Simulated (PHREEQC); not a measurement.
Consider water at 25 °C with 0.001 mol NaAsO2 and 0.001 mol NaOH per kg of water. Closed to the air; pH follows from the charge balance.

Computed with PHREEQC (ion-association model, wateq4f.dat).

```json
[
 {"quantity": "pH", "before": "10.98", "after": "10.97"},
 {"quantity": "ionic strength (mol/kgw)", "before": "0.00200", "after": "0.00453"}
]
```

**Question.** Which change was made?
(A) NaAsO2 replaced by H3AsO3 at the same molality
(B) 0.0017 mol/kgw LiOH added
(C) NaAsO2 from 0.001 to 0.0015 mol/kgw
(D) 0.00085 mol/kgw Na2SO4 added
(E) NaAsO2 replaced by NaBF4 at the same molality

**Answer.** D, 0.00085 mol/kgw Na2SO4 added

No solid was allowed to form.
